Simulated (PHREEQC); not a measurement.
Make-up at 32 °C: 0.002 mol CdSO4 and 0.022 mol NiCl2 per kg of water. Closed to the air; pH follows from the charge balance.

All values are PHREEQC results (ion-association model, wateq4f.dat), not measurements.

Problem. Give the saturation index SI = log(IAP/K) of Morenosite (NiSO4:7H2O), CdOHCl (CdOHCl), before anything precipitates. Which could form?

Solution. Morenosite -3.09; CdOHCl -2.60. All of them are undersaturated. (pH 5.82.)

In wateq4f.dat the enthalpy of Ni(OH)2 has the wrong sign, so its saturation index can't be trusted away from 25 °C.
